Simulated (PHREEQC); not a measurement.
Part of a PHREEQC output (ion-association model, phreeqc.dat) (species under 1e-09 mol/kgw left out):

```
Initial solution 1.

-----------------------------Solution composition------------------------------

	Elements           Molality       Moles

	C(4)              3.186e-02   3.186e-02  Equilibrium with CO2(g)
	F                 1.882e-01   1.882e-01
	N(-3)             6.310e-02   6.310e-02
	S(6)              1.300e-01   1.300e-01
	Si                3.100e-02   3.100e-02

----------------------------Description of solution----------------------------

                                       pH  =   0.914      Charge balance
                                       pe  =   4.000
    Specific Conductance (µS/cm,  25°C)  = 51061
                        Density (g/cm³)  =   1.00839
                               Volume (L)  =   1.01133
                        Activity of water  =   0.993
                 Ionic strength (mol/kgw)  =   2.679e-01
                       Mass of water (kg)  =   1.000e+00
                 Total alkalinity (eq/kg)  =  -3.851e-01
                       Total CO2 (mol/kg)  =   3.186e-02
                       Temperature (°C)  =  25.00
                  Electrical balance (eq)  =   2.043e-12
 Percent error, 100*(Cat-|An|)/(Cat+|An|)  =   0.00
                               Iterations  =  17
                                  Total H  = 1.115350e+02
                                  Total O  = 5.609445e+01

----------------------------Distribution of species----------------------------

                                               Log       Log       Log    mole V
   Species          Molality    Activity  Molality  Activity     Gamma  cm³/mol

   H+              1.550e-01   1.219e-01    -0.810    -0.914    -0.104      0.00
   H2O             5.551e+01   9.929e-01     1.744    -0.003     0.000     18.07
C(4)          3.186e-02
   CO2             3.182e-02   3.384e-02    -1.497    -1.471     0.027     34.43
   (CO2)2          1.976e-05   2.102e-05    -4.704    -4.677     0.027     68.87
   HCO3-           1.683e-07   1.226e-07    -6.774    -6.912    -0.138     25.76
F             1.882e-01
   SiF6-2          2.987e-02   8.026e-03    -1.525    -2.096    -0.571     44.41
   HF              8.910e-03   9.477e-03    -2.050    -2.023     0.027     12.50
   F-              7.586e-05   5.182e-05    -4.120    -4.285    -0.165     -0.86
   HF2-            2.559e-06   1.884e-06    -5.592    -5.725    -0.133     22.52
N(-3)         6.310e-02
   NH4+            5.886e-02   3.842e-02    -1.230    -1.415    -0.185     18.29
   NH4SO4-         4.245e-03   3.125e-03    -2.372    -2.505    -0.133     38.71
S(6)          1.300e-01
   HSO4-           1.017e-01   7.486e-02    -0.993    -1.126    -0.133     40.71
   SO4-2           2.409e-02   6.314e-03    -1.618    -2.200    -0.581     16.35
   NH4SO4-         4.245e-03   3.125e-03    -2.372    -2.505    -0.133     38.71
Si            3.100e-02
   SiF6-2          2.987e-02   8.026e-03    -1.525    -2.096    -0.571     44.41
   H4SiO4          1.132e-03   1.204e-03    -2.946    -2.919     0.027     52.08

------------------------------Saturation indices-------------------------------

  Phase               SI** log IAP   log K(298 K,   1 atm)

  Chalcedony        0.64     -2.91   -3.55  SiO2
  CO2(g)           -0.00     -1.47   -1.47  CO2	 Pressure   1.0 atm, phi 0.994
  H2(g)            -9.88    -12.98   -3.10  H2
  H2O(g)           -1.51     -0.00    1.50  H2O
  NH3(g)          -11.54     -9.75    1.80  NH3
  O2(g)           -63.54    -66.43   -2.89  O2
  Quartz            1.07     -2.91   -3.98  SiO2
  SiO2(a)          -0.20     -2.91   -2.71  SiO2

**For a gas, SI = log10(fugacity). Fugacity = pressure * phi / 1 atm.
  For ideal gases, phi = 1.
```

Problem. What share of the F does its main species hold, and what mean charge does dissolved F carry?

Solution. SiF6-2 holds 95 % of the F; over all its species the charge per F is -0.32.

Precipitation was switched off in this run. The solution is supersaturated, for example in Quartz (slow to form), Chalcedony (slow to form), so a real one may precipitate; this is no full list. Complexes and solids missing from the database can't appear. Carbamate, which ammonia and carbonate form, is missing from the database. SiF6-2 is the database's only silicon fluoride. Rows of some solids may be left out of the saturation table. The pe isn't typed and stays at its default of 4, so the indices of metals, sulfur and redox gases mean little. The printed conductance leaves out ions that have no diffusion coefficient in the database.
